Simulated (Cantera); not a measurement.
Predominance diagram of Fe at 1250 K against the partial pressures of O₂ and SO₂ (log10, bar). Cantera with NASA thermochemical tables; ideal gases at 1 bar, condensed phases pure. Candidates: Fe(γ), FeO(s), FeS(s), Fe₂O₃(s), Fe₃O₄(s). Only these pure phases compete in this equilibrium. FeO, FeS: taken at fixed stoichiometry.

**Question.** Which phase is stable at these pairs, and which metal-bearing vapour leads over it? (-4.9, -1.2); (-3.7, -12.7); (-7.9, -2.3); (0.4, -9.2); (-9, -1.2); (-9, -3.5); (-10.2, -8.1)

**Answer.** 
```csv
log p(O₂),log p(SO₂),phase,chief vapour,log p (bar)
-4.9,-1.2,Fe₂O₃(s),FeO,-14.3
-3.7,-12.7,Fe₂O₃(s),FeO,-14.6
-7.9,-2.3,Fe₃O₄(s),FeO,-13.8
0.4,-9.2,Fe₂O₃(s),FeO,-15.6
-9,-1.2,Fe₃O₄(s),FeO,-13.6
-9,-3.5,Fe₃O₄(s),FeO,-13.6
-10.2,-8.1,Fe₃O₄(s),Fe,-12.8
```
